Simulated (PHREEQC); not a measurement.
PHREEQC input (ion-association model, phreeqc.dat):

```
SOLUTION 1
  temp 25
  units mmol/kgw
  pH 7 charge
  F 17
  Cl 8.9
  K 8.9
END
```

Output:

```
Initial solution 1.

-----------------------------Solution composition------------------------------

	Elements           Molality       Moles

	Cl                8.900e-03   8.900e-03
	F                 1.700e-02   1.700e-02
	K                 8.900e-03   8.900e-03

----------------------------Description of solution----------------------------

                                       pH  =   2.509      Charge balance
                                       pe  =   4.000
    Specific Conductance (µS/cm,  25°C)  = 2504
                        Density (g/cm³)  =   0.99764
                               Volume (L)  =   1.00338
                        Activity of water  =   0.999
                 Ionic strength (mol/kgw)  =   1.232e-02
                       Mass of water (kg)  =   1.000e+00
                 Total alkalinity (eq/kg)  =  -1.700e-02
                       Temperature (°C)  =  25.00
                  Electrical balance (eq)  =  -3.961e-13
 Percent error, 100*(Cat-|An|)/(Cat+|An|)  =  -0.00
                               Iterations  =   7
                                  Total H  = 1.110294e+02
                                  Total O  = 5.550622e+01

----------------------------Distribution of species----------------------------

                                               Log       Log       Log    mole V
   Species          Molality    Activity  Molality  Activity     Gamma  cm³/mol

   H+              3.418e-03   3.098e-03    -2.466    -2.509    -0.043      0.00
   OH-             3.665e-12   3.265e-12   -11.436   -11.486    -0.050     -4.02
   H2O             5.551e+01   9.994e-01     1.744    -0.000     0.000     18.07
Cl            8.900e-03
   Cl-             8.900e-03   7.936e-03    -2.051    -2.100    -0.050     18.15
F             1.700e-02
   HF              1.342e-02   1.345e-02    -1.872    -1.871     0.001     12.50
   F-              3.250e-03   2.895e-03    -2.488    -2.538    -0.050     -1.24
   HF2-            1.673e-04   1.495e-04    -3.776    -3.825    -0.049     22.14
H(0)          1.355e-16
   H2              6.776e-17   6.795e-17   -16.169   -16.168     0.001     28.61
K             8.900e-03
   K+              8.900e-03   7.932e-03    -2.051    -2.101    -0.050      9.08
O(0)          0.000e+00
   O2              0.000e+00   0.000e+00   -60.046   -60.045     0.001     30.40

------------------------------Saturation indices-------------------------------

  Phase               SI** log IAP   log K(298 K,   1 atm)

  H2(g)           -13.07    -16.17   -3.10  H2
  H2O(g)           -1.50     -0.00    1.50  H2O
  O2(g)           -57.15    -60.04   -2.89  O2
  Sylvite          -5.10     -4.20    0.90  KCl

**For a gas, SI = log10(fugacity). Fugacity = pressure * phi / 1 atm.
  For ideal gases, phi = 1.
```

No solid was allowed to form. Species that the database lacks are ignored. Rows of some solids may be left out of the saturation table. The pe isn't typed and stays at its default of 4, so the indices of metals, sulfur and redox gases mean little.
